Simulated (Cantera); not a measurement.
An isothermal, constant-pressure homogeneous reactor starts with CH4 : H2O = 1 : 4.5 (molar parts), at 1400 K and 16000 Pa. Integrator tolerance rtol = 1e-08.

Model: GRI-Mech 3.0 (53 species, 325 reactions), integrated in Cantera.

Task: What does this change do: CH4 1 to 0.15 parts?

Result: 
| quantity | before | after |
|---|---|---|
| x(CH4) at 70.0 s | 0.0352 (gas-phase equilibrium 7.48e-9) | 0.00732 (gas-phase equilibrium 4.80e-12) |
| x(H2O) at 70.0 s | 0.584 (gas-phase equilibrium 0.426) | 0.886 (gas-phase equilibrium 0.855) |
| x(H) at 70.0 s | 6.22e-6 (gas-phase equilibrium 8.13e-6) | 3.38e-6 (gas-phase equilibrium 4.14e-6) |
| x(H2O2) at 70.0 s | <1e-12 (gas-phase equilibrium <1e-12) | <1e-12 (gas-phase equilibrium <1e-12) |
| x(O2) at 70.0 s | 2.08e-12 (gas-phase equilibrium 1.20e-12) | 1.12e-10 (gas-phase equilibrium 7.23e-11) |
| x(CH2O) at 70.0 s | 1.63e-7 (gas-phase equilibrium 2.95e-9) | 2.42e-7 (gas-phase equilibrium 5.65e-11) |
| x(H2) at 70.0 s | 0.293 (gas-phase equilibrium 0.441) | 0.0842 (gas-phase equilibrium 0.114) |

Task: What does this change do: pressure from 16000 Pa to 63000 Pa?

Result: 
```csv
quantity,before,after
x(CH4) at 70.0 s,0.0352 (gas-phase equilibrium 7.48e-9),0.0391 (gas-phase equilibrium 1.16e-7)
x(H2O) at 70.0 s,0.584 (gas-phase equilibrium 0.426),0.542 (gas-phase equilibrium 0.426)
x(H) at 70.0 s,6.22e-6 (gas-phase equilibrium 8.13e-6),3.44e-6 (gas-phase equilibrium 4.10e-6)
x(H2O2) at 70.0 s,<1e-12 (gas-phase equilibrium <1e-12),<1e-12 (gas-phase equilibrium <1e-12)
x(O2) at 70.0 s,2.08e-12 (gas-phase equilibrium 1.20e-12),<1e-12 (gas-phase equilibrium <1e-12)
x(CH2O) at 70.0 s,1.63e-7 (gas-phase equilibrium 2.95e-9),1.30e-7 (gas-phase equilibrium 1.16e-8)
x(H2) at 70.0 s,0.293 (gas-phase equilibrium 0.441),0.323 (gas-phase equilibrium 0.441)
```

Task: What does this change do: pressure from 16000 Pa to 1000000 Pa?

Result: 
```json
[
 {"quantity": "x(CH4) at 70.0 s", "before": "0.0352 (gas-phase equilibrium 7.48e-9)", "after": "0.0716 (gas-phase equilibrium 2.92e-5)"},
 {"quantity": "x(H2O) at 70.0 s", "before": "0.584 (gas-phase equilibrium 0.426)", "after": "0.570 (gas-phase equilibrium 0.426)"},
 {"quantity": "x(H) at 70.0 s", "before": "6.22e-6 (gas-phase equilibrium 8.13e-6)", "after": "8.11e-7 (gas-phase equilibrium 1.03e-6)"},
 {"quantity": "x(H2O2) at 70.0 s", "before": "<1e-12 (gas-phase equilibrium <1e-12)", "after": "<1e-12 (gas-phase equilibrium <1e-12)"},
 {"quantity": "x(O2) at 70.0 s", "before": "2.08e-12 (gas-phase equilibrium 1.20e-12)", "after": "<1e-12 (gas-phase equilibrium <1e-12)"},
 {"quantity": "x(CH2O) at 70.0 s", "before": "1.63e-7 (gas-phase equilibrium 2.95e-9)", "after": "2.37e-7 (gas-phase equilibrium 1.84e-7)"},
 {"quantity": "x(H2) at 70.0 s", "before": "0.293 (gas-phase equilibrium 0.441)", "after": "0.278 (gas-phase equilibrium 0.441)"}
]
```
